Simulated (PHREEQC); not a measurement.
Part of a PHREEQC output (ion-association model, wateq4f.dat) (species under 1e-09 mol/kgw left out):

```
Initial solution 1.

-----------------------------Solution composition------------------------------

	Elements           Molality       Moles

	Cl                1.651e+00   1.651e+00
	Fe(3)             1.800e-04   1.800e-04
	Se(6)             1.200e-02   1.200e-02

----------------------------Description of solution----------------------------

                                       pH  =  -0.085      Charge balance
                                       pe  =   4.000
                        Activity of water  =   0.943
                 Ionic strength (mol/kgw)  =   1.663e+00
                       Mass of water (kg)  =   1.000e+00
                 Total alkalinity (eq/kg)  =  -1.674e+00
                       Temperature (°C)  =  20.00
                  Electrical balance (eq)  =  -3.422e-16
 Percent error, 100*(Cat-|An|)/(Cat+|An|)  =  -0.00
                               Iterations  =  14
                                  Total H  = 1.126864e+02
                                  Total O  = 5.555422e+01

----------------------------Distribution of species----------------------------

                                               Log       Log       Log    mole V
   Species          Molality    Activity  Molality  Activity     Gamma  cm³/mol

   H+              1.662e+00   1.216e+00     0.221     0.085    -0.136      0.00
   H2O             5.551e+01   9.435e-01     1.744    -0.025     0.000     18.05
Cl            1.651e+00
   Cl-             1.650e+00   9.537e-01     0.218    -0.021    -0.238     (0)
   FeCl+2          9.329e-05   1.355e-05    -4.030    -4.868    -0.838     (0)
   FeCl2+          7.307e-05   6.780e-05    -4.136    -4.169    -0.033     (0)
   FeCl3           4.409e-06   6.466e-06    -5.356    -5.189     0.166     (0)
Fe(3)         1.800e-04
   FeCl+2          9.329e-05   1.355e-05    -4.030    -4.868    -0.838     (0)
   FeCl2+          7.307e-05   6.780e-05    -4.136    -4.169    -0.033     (0)
   Fe+3            9.214e-06   5.526e-07    -5.036    -6.258    -1.222     (0)
   FeCl3           4.409e-06   6.466e-06    -5.356    -5.189     0.166     (0)
   FeOH+2          1.413e-08   2.052e-09    -7.850    -8.688    -0.838     (0)
Se(6)         1.200e-02
   HSeO4-          1.170e-02   1.085e-02    -1.932    -1.964    -0.033     (0)
   SeO4-2          3.035e-04   2.249e-04    -3.518    -3.648    -0.130     (0)

------------------------------Saturation indices-------------------------------

  Phase               SI** log IAP   log K(293 K,   1 atm)

  Fe(OH)2.7Cl.3    -3.52     -6.56   -3.04  Fe(OH)2.7Cl0.3
  Fe(OH)3(a)      -11.48     -6.59    4.89  Fe(OH)3
  Goethite         -5.74     -6.56   -0.82  FeOOH
  H2(g)            -7.83    -10.96   -3.13  H2
  H2O(g)           -1.67     -0.03    1.64  H2O
  Hematite         -9.48    -13.10   -3.62  Fe2O3
  Maghemite       -19.49    -13.10    6.39  Fe2O3
  O2(g)           -69.30    -72.16   -2.85  O2

**For a gas, SI = log10(fugacity). Fugacity = pressure * phi / 1 atm.
  For ideal gases, phi = 1.
```

**Question.** What share of the Fe does its main species hold, and what mean charge does dissolved Fe carry?

**Answer.** FeCl+2 holds 52 % of the Fe; over all its species the charge per Fe is 1.60.

This is a speciation only: nothing precipitates in the calculation. Ionic strength above about 0.7 mol/kgw puts this run outside the model's range. Complexes and solids missing from the database can't appear. Rows of some solids may be left out of the saturation table. The pe isn't typed and stays at its default of 4, so the indices of metals, sulfur and redox gases mean little.
